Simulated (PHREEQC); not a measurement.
PHREEQC input (ion-association model, wateq4f.dat):

```
SOLUTION 1
  temp 25
  units mol/kgw
  pH 7 charge
  Cl 0.062
  N(-3) 0.062
  K 0.0031
END
```

Output:

```
Initial solution 1.

-----------------------------Solution composition------------------------------

	Elements           Molality       Moles

	Cl                6.200e-02   6.200e-02
	K                 3.100e-03   3.100e-03
	N(-3)             6.200e-02   6.200e-02

----------------------------Description of solution----------------------------

                                       pH  =   8.057      Charge balance
                                       pe  =   4.000
                        Activity of water  =   0.998
                 Ionic strength (mol/kgw)  =   6.200e-02
                       Mass of water (kg)  =   1.000e+00
                 Total alkalinity (eq/kg)  =   3.100e-03
                       Temperature (°C)  =  25.00
                  Electrical balance (eq)  =  -6.941e-18
 Percent error, 100*(Cat-|An|)/(Cat+|An|)  =  -0.00
                               Iterations  =   9
                                  Total H  = 1.112573e+02
                                  Total O  = 5.550622e+01

----------------------------Distribution of species----------------------------

                                               Log       Log       Log    mole V
   Species          Molality    Activity  Molality  Activity     Gamma  cm³/mol

   OH-             1.431e-06   1.140e-06    -5.844    -5.943    -0.099     (0)
   H+              1.037e-08   8.761e-09    -7.984    -8.057    -0.073      0.00
   H2O             5.551e+01   9.978e-01     1.744    -0.001     0.000     18.07
Cl            6.200e-02
   Cl-             6.200e-02   4.950e-02    -1.208    -1.305    -0.098     (0)
H(0)          1.071e-27
   H2              5.357e-28   5.434e-28   -27.271   -27.265     0.006     (0)
K             3.100e-03
   K+              3.100e-03   2.475e-03    -2.509    -2.606    -0.098     (0)
N(-3)         6.200e-02
   NH4+            5.890e-02   4.764e-02    -1.230    -1.322    -0.092     (0)
   NH3             3.099e-03   3.099e-03    -2.509    -2.509     0.000     (0)
O(0)          2.772e-38
   O2              1.386e-38   1.406e-38   -37.858   -37.852     0.006     (0)

------------------------------Saturation indices-------------------------------

  Phase               SI** log IAP   log K(298 K,   1 atm)

  H2(g)           -24.11    -27.26   -3.15  H2
  H2O(g)           -1.51     -0.00    1.51  H2O
  NH3(g)           -4.28     -2.51    1.77  NH3
  O2(g)           -34.96    -37.85   -2.89  O2

**For a gas, SI = log10(fugacity). Fugacity = pressure * phi / 1 atm.
  For ideal gases, phi = 1.
```

Precipitation was switched off in this run. Rows of some solids may be left out of the saturation table. The pe isn't typed and stays at its default of 4, so the indices of metals, sulfur and redox gases mean little.
